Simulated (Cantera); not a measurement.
Cantera with NASA thermochemical tables; ideal gases at 1 bar, condensed phases pure. Values are per mole of reaction as written; species without (g) are pure solids or liquids, kept so even where they would boil at 1 bar.

N₂(g) + 6 FeCl₂(g) + 8 HCl(g) ⇌ 6 FeCl₃ + 2 NH₄Cl, with ΔH° = -1440.8 kJ and ΔS° = -2437.7 J/K at 300 K.

How far is the shortcut ΔG° ≈ ΔH°(300 K) − T·ΔS°(300 K) from the full temperature-dependent value at 475, 500, 525, 550, 575, 600, 625, 650, 675, 700, 725 K?


```json
[
 {"T (K)": "475", "shortcut (kJ)": "-282.9", "full (kJ)": "-291.3", "difference (kJ)": "8.4", "difference in log10 K": "-0.93", "condensed phases": "FeCl₃(s), NH₄Cl(s)"},
 {"T (K)": "500", "shortcut (kJ)": "-221.9", "full (kJ)": "-233.3", "difference (kJ)": "11.4", "difference in log10 K": "-1.19", "condensed phases": "FeCl₃(s), NH₄Cl(s)"},
 {"T (K)": "525", "shortcut (kJ)": "-161.0", "full (kJ)": "-175.7", "difference (kJ)": "14.7", "difference in log10 K": "-1.47", "condensed phases": "FeCl₃(s), NH₄Cl(s)"},
 {"T (K)": "550", "shortcut (kJ)": "-100.0", "full (kJ)": "-118.5", "difference (kJ)": "18.4", "difference in log10 K": "-1.75", "condensed phases": "FeCl₃(s), NH₄Cl(s)"},
 {"T (K)": "575", "shortcut (kJ)": "-39.1", "full (kJ)": "-61.5", "difference (kJ)": "22.4", "difference in log10 K": "-2.04", "condensed phases": "FeCl₃(s), NH₄Cl(s)"},
 {"T (K)": "600", "shortcut (kJ)": "21.8", "full (kJ)": "-15.3", "difference (kJ)": "37.1", "difference in log10 K": "-3.23", "condensed phases": "FeCl₃(l), NH₄Cl(s)"},
 {"T (K)": "625", "shortcut (kJ)": "82.8", "full (kJ)": "29.7", "difference (kJ)": "53.1", "difference in log10 K": "-4.44", "condensed phases": "FeCl₃(l), NH₄Cl(s)"},
 {"T (K)": "650", "shortcut (kJ)": "143.7", "full (kJ)": "74.3", "difference (kJ)": "69.4", "difference in log10 K": "-5.58", "condensed phases": "FeCl₃(l), NH₄Cl(s)"},
 {"T (K)": "675", "shortcut (kJ)": "204.7", "full (kJ)": "118.5", "difference (kJ)": "86.1", "difference in log10 K": "-6.67", "condensed phases": "FeCl₃(l), NH₄Cl(s)"},
 {"T (K)": "700", "shortcut (kJ)": "265.6", "full (kJ)": "162.4", "difference (kJ)": "103.2", "difference in log10 K": "-7.70", "condensed phases": "FeCl₃(l), NH₄Cl(s)"},
 {"T (K)": "725", "shortcut (kJ)": "326.5", "full (kJ)": "205.9", "difference (kJ)": "120.6", "difference in log10 K": "-8.69", "condensed phases": "FeCl₃(l), NH₄Cl(s)"}
]
```
The shortcut ignores heat capacities and the phase changes listed.
